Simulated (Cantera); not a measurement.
A perfectly stirred reactor is fed with C2H4 : O2 : N2 = 1 : 1.88 : 7.05 (molar parts), equivalence ratio 1.6, at 20.0 bar; it is adiabatic with a 750 K inlet, and is followed from long to short residence time, starting on the burning branch (τ in s: 0.021, 0.0097, 0.0045, 0.0021, 0.00098, 0.00046, 0.00021, 0.0001, 4.7e-05, 2.2e-05, 1e-05).

Computed with Cantera and GRI-Mech 3.0 (53 species, 325 reactions). GRI-Mech 3.0 was tuned for natural gas; its chemistry of ethylene as a main component is partial and can be far from experiment. The pressure lies above the range GRI-Mech 3.0 was tuned for (to about 10 atm).

### Question
What does this change do: inlet temperature 750 to 498 K?

### Answer
```
quantity                                                                          before                                   after
------------------------------------------------  --------------------------------------  --------------------------------------
blow-out, bracketed by the residence times tried  burning at 10.0 µs, the shortest tried  burning at 10.0 µs, the shortest tried
x(C2H4) at τ = 21.0 ms                                                           8.21e-7                                 3.08e-6
x(O2) at τ = 21.0 ms                                                             1.79e-5                                 3.25e-5
x(H2) at τ = 21.0 ms                                                              0.0632                                  0.0645
x(NO) at τ = 21.0 ms                                                            0.000147                                 7.58e-5
x(H2O) at τ = 21.0 ms                                                              0.117                                   0.116
x(C2H4) at τ = 0.460 ms                                                          2.58e-5                                 9.06e-5
x(O2) at τ = 0.460 ms                                                           0.000384                                0.000927
x(H2) at τ = 0.460 ms                                                             0.0608                                  0.0556
x(NO) at τ = 0.460 ms                                                           0.000390                                0.000166
x(H2O) at τ = 0.460 ms                                                             0.117                                   0.120
```

### Question
What does this change do: inlet temperature 750 to 600 K?

### Answer
| quantity | before | after |
|---|---|---|
| blow-out, bracketed by the residence times tried | burning at 10.0 µs, the shortest tried | burning at 10.0 µs, the shortest tried |
| x(C2H4) at τ = 21.0 ms | 8.21e-7 | 1.74e-6 |
| x(O2) at τ = 21.0 ms | 1.79e-5 | 2.33e-5 |
| x(H2) at τ = 21.0 ms | 0.0632 | 0.0641 |
| x(NO) at τ = 21.0 ms | 0.000147 | 9.81e-5 |
| x(H2O) at τ = 21.0 ms | 0.117 | 0.116 |
| x(C2H4) at τ = 0.460 ms | 2.58e-5 | 5.32e-5 |
| x(O2) at τ = 0.460 ms | 0.000384 | 0.000633 |
| x(H2) at τ = 0.460 ms | 0.0608 | 0.0587 |
| x(NO) at τ = 0.460 ms | 0.000390 | 0.000253 |
| x(H2O) at τ = 0.460 ms | 0.117 | 0.118 |

### Question
What does this change do: C2H4 1 to 0.7 parts?

### Answer
```json
[
 {"quantity": "blow-out, bracketed by the residence times tried", "before": "burning at 10.0 µs, the shortest tried", "after": "burning at 10.0 µs, the shortest tried"},
 {"quantity": "x(C2H4) at τ = 21.0 ms", "before": "8.21e-7", "after": "1.84e-7"},
 {"quantity": "x(O2) at τ = 21.0 ms", "before": "1.79e-5", "after": "0.00246"},
 {"quantity": "x(H2) at τ = 21.0 ms", "before": "0.0632", "after": "0.00911"},
 {"quantity": "x(NO) at τ = 21.0 ms", "before": "0.000147", "after": "0.00324"},
 {"quantity": "x(H2O) at τ = 21.0 ms", "before": "0.117", "after": "0.129"},
 {"quantity": "x(C2H4) at τ = 0.460 ms", "before": "2.58e-5", "after": "7.26e-6"},
 {"quantity": "x(O2) at τ = 0.460 ms", "before": "0.000384", "after": "0.00386"},
 {"quantity": "x(H2) at τ = 0.460 ms", "before": "0.0608", "after": "0.00944"},
 {"quantity": "x(NO) at τ = 0.460 ms", "before": "0.000390", "after": "0.00208"},
 {"quantity": "x(H2O) at τ = 0.460 ms", "before": "0.117", "after": "0.128"}
]
```
